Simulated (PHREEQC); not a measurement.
Part of a PHREEQC output (ion-association model, wateq4f.dat) (species under 1e-09 mol/kgw left out):

```
Initial solution 1.

-----------------------------Solution composition------------------------------

	Elements           Molality       Moles

	Ba                2.002e-05   2.002e-05
	Ca                1.502e-02   1.502e-02
	Cl                2.383e-03   2.383e-03
	K                 6.624e-04   6.624e-04
	Li                1.643e-05   1.643e-05
	Mg                3.323e-03   3.323e-03
	Mn(2)             4.605e-04   4.605e-04
	N(5)              1.984e-05   1.984e-05
	Na                1.383e-02   1.383e-02
	Pb                2.022e-05   2.022e-05
	S(6)              2.394e-02   2.394e-02

----------------------------Description of solution----------------------------

                                       pH  =   3.080
                                       pe  =   9.200
                        Activity of water  =   0.999
                 Ionic strength (mol/kgw)  =   6.407e-02
                       Mass of water (kg)  =   1.000e+00
                 Total alkalinity (eq/kg)  =  -1.695e-03
                       Temperature (°C)  =  25.00
                  Electrical balance (eq)  =   3.606e-03
 Percent error, 100*(Cat-|An|)/(Cat+|An|)  =   4.91
                               Iterations  =   7
                                  Total H  = 1.110141e+02
                                  Total O  = 5.560205e+01

----------------------------Distribution of species----------------------------

                                               Log       Log       Log    mole V
   Species          Molality    Activity  Molality  Activity     Gamma  cm³/mol

   H+              9.859e-04   8.318e-04    -3.006    -3.080    -0.074      0.00
   H2O             5.551e+01   9.991e-01     1.744    -0.000     0.000     18.07
Ba            2.002e-05
   BaSO4           1.180e-05   1.197e-05    -4.928    -4.922     0.006     (0)
   Ba+2            8.228e-06   3.552e-06    -5.085    -5.449    -0.365     (0)
Ca            1.502e-02
   Ca+2            9.456e-03   4.183e-03    -2.024    -2.378    -0.354     (0)
   CaSO4           5.530e-03   5.612e-03    -2.257    -2.251     0.006     (0)
   CaHSO4+         3.389e-05   2.735e-05    -4.470    -4.563    -0.093     (0)
Cl            2.383e-03
   Cl-             2.382e-03   1.896e-03    -2.623    -2.722    -0.099     (0)
   MnCl+           1.291e-06   1.047e-06    -5.889    -5.980    -0.091     (0)
   PbCl+           2.914e-07   2.351e-07    -6.536    -6.629    -0.093     (0)
K             6.624e-04
   K+              6.331e-04   5.040e-04    -3.199    -3.298    -0.099     (0)
   KSO4-           2.923e-05   2.381e-05    -4.534    -4.623    -0.089     (0)
Li            1.643e-05
   Li+             1.596e-05   1.308e-05    -4.797    -4.883    -0.086     (0)
   LiSO4-          4.737e-07   3.840e-07    -6.324    -6.416    -0.091     (0)
Mg            3.323e-03
   Mg+2            1.947e-03   8.866e-04    -2.711    -3.052    -0.342     (0)
   MgSO4           1.377e-03   1.397e-03    -2.861    -2.855     0.006     (0)
Mn(2)         4.605e-04
   Mn+2            2.996e-04   1.355e-04    -3.523    -3.868    -0.345     (0)
   MnSO4           1.597e-04   1.620e-04    -3.797    -3.790     0.006     (0)
   MnCl+           1.291e-06   1.047e-06    -5.889    -5.980    -0.091     (0)
N(5)          1.984e-05
   NO3-            1.984e-05   1.564e-05    -4.703    -4.806    -0.103     (0)
Na            1.383e-02
   Na+             1.338e-02   1.083e-02    -1.873    -1.965    -0.092     (0)
   NaSO4-          4.479e-04   3.648e-04    -3.349    -3.438    -0.089     (0)
Pb            2.022e-05
   PbSO4           1.160e-05   1.177e-05    -4.935    -4.929     0.006     (0)
   Pb+2            7.348e-06   3.114e-06    -5.134    -5.507    -0.373     (0)
   Pb(SO4)2-2      9.803e-07   4.154e-07    -6.009    -6.382    -0.373     (0)
   PbCl+           2.914e-07   2.351e-07    -6.536    -6.629    -0.093     (0)
S(6)          2.394e-02
   SO4-2           1.566e-02   6.723e-03    -1.805    -2.172    -0.367     (0)
   CaSO4           5.530e-03   5.612e-03    -2.257    -2.251     0.006     (0)
   MgSO4           1.377e-03   1.397e-03    -2.861    -2.855     0.006     (0)
   HSO4-           6.750e-04   5.437e-04    -3.171    -3.265    -0.094     (0)
   NaSO4-          4.479e-04   3.648e-04    -3.349    -3.438    -0.089     (0)
   MnSO4           1.597e-04   1.620e-04    -3.797    -3.790     0.006     (0)
   CaHSO4+         3.389e-05   2.735e-05    -4.470    -4.563    -0.093     (0)
   KSO4-           2.923e-05   2.381e-05    -4.534    -4.623    -0.089     (0)
   BaSO4           1.180e-05   1.197e-05    -4.928    -4.922     0.006     (0)
   PbSO4           1.160e-05   1.177e-05    -4.935    -4.929     0.006     (0)
   Pb(SO4)2-2      9.803e-07   4.154e-07    -6.009    -6.382    -0.373     (0)
   LiSO4-          4.737e-07   3.840e-07    -6.324    -6.416    -0.091     (0)

------------------------------Saturation indices-------------------------------

  Phase               SI** log IAP   log K(298 K,   1 atm)

  Anglesite         0.11     -7.68   -7.79  PbSO4
  Barite            2.35     -7.62   -9.97  BaSO4
  Birnessite      -16.75     26.85   43.60  MnO2
  Brucite         -13.73      3.11   16.84  Mg(OH)2
  Cotunnite        -6.18    -10.95   -4.77  PbCl2
  Epsomite         -3.09     -5.23   -2.14  MgSO4:7H2O
  Gypsum            0.03     -4.55   -4.58  CaSO4:2H2O
  H2(g)           -24.56    -27.71   -3.15  H2
  H2O(g)           -1.51     -0.00    1.51  H2O
  Halite           -6.27     -4.69    1.58  NaCl
  Hausmannite     -29.60     31.43   61.03  Mn3O4
  Larnakite        -6.75     -7.03   -0.28  PbO:PbSO4
  Litharge        -12.07      0.65   12.72  PbO
  Manganite       -10.77     14.57   25.34  MnOOH
  Massicot        -12.26      0.65   12.91  PbO
  Minium          -47.17     26.52   73.69  Pb3O4
  Mirabilite       -4.99     -6.11   -1.11  Na2SO4:10H2O
  MnCl2:4H2O      -12.02     -9.31    2.71  MnCl2:4H2O
  MnSO4            -8.71     -6.04    2.67  MnSO4
  Nsutite         -15.71     26.85   42.56  MnO2
  O2(g)           -34.07    -36.96   -2.89  O2
  Pb(OH)2          -7.50      0.65    8.15  Pb(OH)2
  Pb2O(OH)2       -24.89      1.31   26.20  PbO:Pb(OH)2
  Pb2O3           -35.17     25.87   61.04  Pb2O3
  Pb3O2SO4        -16.77     -6.37   10.40  PbSO4:2PbO
  Pb4(OH)6SO4     -26.82     -5.72   21.10  Pb4(OH)6SO4
  Pb4O3SO4        -27.82     -5.72   22.10  PbSO4:3PbO
  PbMetal         -28.18    -23.91    4.27  Pb
  PbO:0.3H2O      -12.33      0.65   12.98  PbO:0.33H2O
  Plattnerite     -24.09     25.21   49.30  PbO2
  Portlandite     -19.02      3.78   22.80  Ca(OH)2
  Pyrochroite     -12.91      2.29   15.20  Mn(OH)2
  Pyrolusite      -14.53     26.85   41.38  MnO2
  Thenardite       -5.92     -6.10   -0.18  Na2SO4

**For a gas, SI = log10(fugacity). Fugacity = pressure * phi / 1 atm.
  For ideal gases, phi = 1.
```

Question: What share of the K does its main species hold, and what mean charge does dissolved K carry?

Answer: K+ holds 96 % of the K; over all its species the charge per K is 0.91.

No solid was allowed to form. Saturation is exceeded, for instance for Barite, Anglesite; the values hold only as long as no solid forms. Rows of some solids may be left out of the saturation table.
